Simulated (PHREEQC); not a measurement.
Predominance of Pb at 25 °C: total Pb 6e-06 mol/kgw, in an inert sodium salt; pH is set by adding NaOH or an inert acid, and the ionic strength runs from 0.0010 to 0.53 mol/kgw over the map. No CO2 enters from the air. The second axis is log10 of total S(6) in mol/kgw; Pb is present as Pb, under 0.21 atm of O2. Only these solids could form: Litharge, Anglesite, Larnakite.  Each point names the form that holds most of the Pb.

The numbers come from PHREEQC with the ion-association model, wateq4f.dat.

```
log total S(6) | pH from 1 to 9 in steps of 0.5
  -0.9 | abbbbbbbbbbbbcccc
  -1.4 | aabbbbbbbbbbbcccc
  -1.9 | aaabbbbbbbbbbcccc
  -2.4 | aaaaaaaaaaaaacccc
  -2.9 | aaaaaaaaaaaaacccc
  -3.4 | aaaaaaaaaaaaacccc
  -3.9 | aaaaaaaaaaaaaaccc
  -4.4 | aaaaaaaaaaaaaadcd
  -4.9 | aaaaaaaaaaaaaaddd
  -5.4 | aaaaaaaaaaaaaaddd
  -5.9 | aaaaaaaaaaaaaaddd
  -6.4 | aaaaaaaaaaaaaaddd
  -6.9 | aaaaaaaaaaaaaaddd
```

Key: a = Pb+2, b = PbSO4 (aq), c = Larnakite (solid), d = PbOH+.

Phases and species missing from the database can't appear, and slow reactions may keep a real system off this map.
